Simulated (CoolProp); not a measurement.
A single-stage vapour-compression cycle with R1234yf: evaporating at 205.15 K (dew point), condensing at 269.15 K (bubble point), superheat 0 K, subcooling 2 K, compressor efficiency 0.7, no pressure losses. Each further row changes one setting.

Computed with CoolProp (reference Helmholtz-energy equation of state, Lemmon 2022).

```tsv
case	cooling COP	pressure ratio	discharge temperature (K)	refrigerating effect (kJ/kg)	volumetric capacity (kJ/m³)
as stated	1.68	21.6	302.9	125	108
evaporating temperature 210.15 K	1.92	…	298.4	129	149
condensing temperature 264.15 K	1.89	18.1	296.9	132	113
subcooling 7 K	…	21.6	302.9	132	113
superheat 10 K	…	21.6	314.2	132	108
compressor efficiency 0.6	…	21.6	316.0	125	108
```

**Question.** Some entries are withheld; supply them.

**Answer.** 
- evaporating temperature 210.15 K, pressure ratio: 15.7
- subcooling 7 K, cooling COP: 1.77
- superheat 10 K, cooling COP: 1.70
- compressor efficiency 0.6, cooling COP: 1.44
